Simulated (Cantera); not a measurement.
An isothermal, constant-pressure homogeneous reactor starts with C₂H₆ : O₂ : N₂ = 0.027 : 0.021 : 1 (molar parts), equivalence ratio 4.5, at 1450 K and 1.00 bar.

Cantera simulation using GRI-Mech 3.0 (53 species, 325 reactions); the numbers are that mechanism's predictions, not measurements. The temperature is held fixed by assumption; the heat of reaction is taken as removed at once.

### Question
Predict: x(C₂H₆) at 1.00 s; x(O₂) at 1.00 s; x(CO) at 1.00 s; x(CH₃) at 1.00 s; x(H₂) at 1.00 s.

### Answer
| Quantity | Value |
|---|---|
| x(C₂H₆) at 1.00 s | 1.06e-6 (gas-phase equilibrium 1.15e-8) |
| x(O₂) at 1.00 s | 5.24e-9 (gas-phase equilibrium <1e-12) |
| x(CO) at 1.00 s | 0.0203 (gas-phase equilibrium 0.0374) |
| x(CH₃) at 1.00 s | 4.43e-6 (gas-phase equilibrium 3.90e-7) |
| x(H₂) at 1.00 s | 0.0381 (gas-phase equilibrium 0.0660) |
